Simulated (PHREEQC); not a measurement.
# City or well water: an equilibrium model

Synthetic water in mg/L, 75 °C, pH 6.56, pe 8.3:

```csv
constituent,mg/L
Na,11.4
K,0.462
Ca,4.64
Mg,4.79
Cl,14.9
S(6) as SO4,26.4
Alkalinity as HCO3,7.95
Ba,1.46
F,0.00923
Zn,0.0382
Cu(2),0.273
```

Cl is adjusted to close the charge balance.
Valence states are taken as typed.

Computed with PHREEQC (ion-association model, wateq4f.dat).

This is a speciation only: nothing precipitates in the calculation.

Problem. What ionic strength does the model give?

Solution. ionic strength 0.00165 mol/kgw.

Problem. In which forms is Ca present?

Solution. Ca+2 95 %, CaSO4 4.7 % of the Ca.

Examples of supersaturated solids here: Malachite, Barite. Others may be too. Constants without temperature data keep their 25 °C values here. The database's constant for dissolved Cu(OH)2 is higher than later reviews accept.
